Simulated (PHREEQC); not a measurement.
Part of a PHREEQC output (ion-association model, wateq4f.dat) (species under 1e-09 mol/kgw left out):

```
Initial solution 1.

-----------------------------Solution composition------------------------------

	Elements           Molality       Moles

	Na                7.900e-03   7.900e-03
	Si                1.900e-03   1.900e-03

----------------------------Description of solution----------------------------

                                       pH  =  11.732      Charge balance
                                       pe  =   4.000
                        Activity of water  =   1.000
                 Ionic strength (mol/kgw)  =   7.986e-03
                       Mass of water (kg)  =   1.000e+00
                 Total alkalinity (eq/kg)  =   7.900e-03
                       Temperature (°C)  =  25.00
                  Electrical balance (eq)  =  -5.270e-13
 Percent error, 100*(Cat-|An|)/(Cat+|An|)  =  -0.00
                               Iterations  =   9
                                  Total H  = 1.110240e+02
                                  Total O  = 5.551975e+01

----------------------------Distribution of species----------------------------

                                               Log       Log       Log    mole V
   Species          Molality    Activity  Molality  Activity     Gamma  cm³/mol

   OH-             5.934e-03   5.396e-03    -2.227    -2.268    -0.041     (0)
   H2O             5.551e+01   9.997e-01     1.744    -0.000     0.000     18.07
Na            7.900e-03
   Na+             7.900e-03   7.202e-03    -2.102    -2.143    -0.040     (0)
Si            1.900e-03
   H3SiO4-         1.793e-03   1.633e-03    -2.746    -2.787    -0.041     (0)
   H2SiO4-2        8.603e-05   5.988e-05    -4.065    -4.223    -0.157     (0)
   H4SiO4          2.050e-05   2.054e-05    -4.688    -4.687     0.001     (0)

------------------------------Saturation indices-------------------------------

  Phase               SI** log IAP   log K(298 K,   1 atm)

  Chalcedony       -1.14     -4.69   -3.55  SiO2
  Cristobalite     -1.10     -4.69   -3.59  SiO2
  H2(g)           -31.46    -34.61   -3.15  H2
  H2O(g)           -1.51     -0.00    1.51  H2O
  O2(g)           -20.26    -23.15   -2.89  O2
  Quartz           -0.71     -4.69   -3.98  SiO2
  Silicagel        -1.67     -4.69   -3.02  SiO2
  SiO2(a)          -1.98     -4.69   -2.71  SiO2

**For a gas, SI = log10(fugacity). Fugacity = pressure * phi / 1 atm.
  For ideal gases, phi = 1.
```

### Question
What share of the Si does its main species hold, and what mean charge does dissolved Si carry?

### Answer
H3SiO4- holds 94 % of the Si; over all its species the charge per Si is -1.03.

No solid was allowed to form. Species that the database lacks are ignored. Rows of some solids may be left out of the saturation table. The pe isn't typed and stays at its default of 4, so the indices of metals, sulfur and redox gases mean little.
